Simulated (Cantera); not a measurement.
**Stirred combustor or abatement burner**

A perfectly stirred reactor is fed with 3.35 % C₂H₆, 18.3 % O₂, 69.0 % N₂, 9.37 % H₂O, at 2.00 bar; it is adiabatic with a 823 K inlet, and is followed from long to short residence time, starting on the burning branch (τ in s: 0.028, 0.016, 0.009, 0.0051, 0.0029, 0.0017, 0.00095, 0.00054, 0.00031, 0.00018, 0.0001, 5.8e-05).

Cantera simulation using GRI-Mech 3.0 (53 species, 325 reactions); the numbers are that mechanism's predictions, not measurements.

```json
[
 {"τ (s)": "0.028", "T (K)": "2030", "x C₂H₆": "7.40e-7", "x O₂": "0.0645", "x H₂O": "0.189", "x H₂O₂": "1.67e-7", "x CH₂CO": "8.42e-7", "x C₂H₂": "2.45e-6", "x H₂": "0.000337"},
 {"τ (s)": "0.016", "T (K)": "2026", "x C₂H₆": "1.20e-6", "x O₂": "0.0645", "x H₂O": "0.189", "x H₂O₂": "1.83e-7", "x CH₂CO": "1.42e-6", "x C₂H₂": "3.52e-6", "x H₂": "0.000422"},
 {"τ (s)": "0.0090", "T (K)": "2021", "x C₂H₆": "1.94e-6", "x O₂": "0.0646", "x H₂O": "0.188", "x H₂O₂": "2.08e-7", "x CH₂CO": "2.37e-6", "x C₂H₂": "4.85e-6", "x H₂": "0.000556"},
 {"τ (s)": "0.0051", "T (K)": "2013", "x C₂H₆": "3.06e-6", "x O₂": "0.0648", "x H₂O": "0.188", "x H₂O₂": "2.43e-7", "x CH₂CO": "3.83e-6", "x C₂H₂": "6.31e-6", "x H₂": "0.000747"},
 {"τ (s)": "0.0029", "T (K)": "2002", "x C₂H₆": "4.76e-6", "x O₂": "0.0650", "x H₂O": "0.187", "x H₂O₂": "2.88e-7", "x CH₂CO": "5.98e-6", "x C₂H₂": "7.88e-6", "x H₂": "0.00101"},
 {"τ (s)": "0.0017", "T (K)": "1989", "x C₂H₆": "7.19e-6", "x O₂": "0.0654", "x H₂O": "0.186", "x H₂O₂": "3.43e-7", "x CH₂CO": "8.87e-6", "x C₂H₂": "9.42e-6", "x H₂": "0.00135"},
 {"τ (s)": "0.00095", "T (K)": "1971", "x C₂H₆": "1.13e-5", "x O₂": "0.0659", "x H₂O": "0.185", "x H₂O₂": "4.17e-7", "x CH₂CO": "1.32e-5", "x C₂H₂": "1.11e-5", "x H₂": "0.00181"},
 {"τ (s)": "0.00054", "T (K)": "1947", "x C₂H₆": "1.76e-5", "x O₂": "0.0667", "x H₂O": "0.184", "x H₂O₂": "5.06e-7", "x CH₂CO": "1.91e-5", "x C₂H₂": "1.29e-5", "x H₂": "0.00236"},
 {"τ (s)": "0.00031", "T (K)": "1919", "x C₂H₆": "2.79e-5", "x O₂": "0.0679", "x H₂O": "0.182", "x H₂O₂": "6.12e-7", "x CH₂CO": "2.72e-5", "x C₂H₂": "1.48e-5", "x H₂": "0.00300"},
 {"τ (s)": "0.00018", "T (K)": "1884", "x C₂H₆": "4.52e-5", "x O₂": "0.0696", "x H₂O": "0.180", "x H₂O₂": "7.42e-7", "x CH₂CO": "3.87e-5", "x C₂H₂": "1.73e-5", "x H₂": "0.00368"},
 {"τ (s)": "0.00010", "T (K)": "1837", "x C₂H₆": "8.13e-5", "x O₂": "0.0725", "x H₂O": "0.178", "x H₂O₂": "9.23e-7", "x CH₂CO": "5.89e-5", "x C₂H₂": "2.20e-5", "x H₂": "0.00446"},
 {"τ (s)": "5.8e-5", "T (K)": "1776", "x C₂H₆": "0.000162", "x O₂": "0.0773", "x H₂O": "0.177", "x H₂O₂": "1.16e-6", "x CH₂CO": "9.78e-5", "x C₂H₂": "3.30e-5", "x H₂": "0.00523"}
]
```
x: mole fraction; the columns are a selection and need not sum to one.
